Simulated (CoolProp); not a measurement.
20 sccm (0 °C, 1 atm) of nitrogen bubbles through liquid acetone at 281 K and leaves saturated at a total pressure of 0.15 MPa (ideal gas phase). Each further row changes one setting.

The numbers come from the reference Helmholtz-energy equation of state, Lemmon 2006 in CoolProp. It is a short technical equation, of lower accuracy than the large ones.

```json
[
 {"case": "as stated", "vapour pressure (kPa)": "13.9", "mole fraction of vapour": "0.0927", "delivery (mg/min)": "5.29", "delivery (sccm)": "2.04", "change of delivery for a bath 1 K warmer (%)": "5.6"},
 {"case": "bath temperature 286 K", "vapour pressure (kPa)": "17.7", "mole fraction of vapour": "0.118", "delivery (mg/min)": "6.94", "delivery (sccm)": "2.68", "change of delivery for a bath 1 K warmer (%)": "5.5"},
 {"case": "total pressure 0.3 MPa", "vapour pressure (kPa)": "13.9", "mole fraction of vapour": "0.0464", "delivery (mg/min)": "2.52", "delivery (sccm)": "0.972", "change of delivery for a bath 1 K warmer (%)": "5.3"}
]
```
